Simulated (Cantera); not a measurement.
A closed system holds: 1 mol CH3Cl, 0.0071 mol CH4, 0.44 mol H2, at 2227 °C and 133 Pa.

These are equilibrium values from Cantera (NASA tables, ideal gas, pure condensed phases), not measurements of a reactor. Candidate condensed phases: C, C6H6, C7H8, C8H18; 91 gas species. Rates play no part.

Base state: H 0.384, H2 0.311, HCl 0.160, Cl 0.140, C2H2 (acetylene) 0.00337, C3 0.000373, C2H 0.000298, C 0.000125 (mole fractions); condensed: C(graphite).

Task: What changes in the equilibrium state with this change: CH3Cl replaced by CHF3?

Result: 
| species | before | after |
|---|---|---|
| HF | 0 | 0.643 |
| F | 0 | 0.328 |
| CF2 | 0 | 0.0163 |
| H | 0.384 | 0.00194 |
| HCl | 0.160 | 0 |
| Cl | 0.140 | 0 |
| CF | 0 | 0.0107 |
| H2 | 0.311 | 7.98e-6 |
| C2H2 (acetylene) | 0.00337 | 8.63e-8 |
| C2HCl | 1.99e-5 | 0 |
| CF3 | 0 | 1.99e-5 |
| C4H2 | 1.50e-5 | <1e-9 |
| C2H | 0.000298 | 1.51e-6 |
| C(graphite), mol | 0.978 | 0.923 |

Task: What changes in the equilibrium state with this change: CH3Cl replaced by CH3F?

Result: 
```csv
species,before,after
H,0.384,0.372
HF,0,0.330
H2,0.311,0.292
HCl,0.160,0
Cl,0.140,0
F,0,0.000879
CF,0,2.87e-5
C2HCl,1.99e-5,0
C4H2,1.50e-5,1.41e-5
"C(graphite), mol",0.978,0.982
```
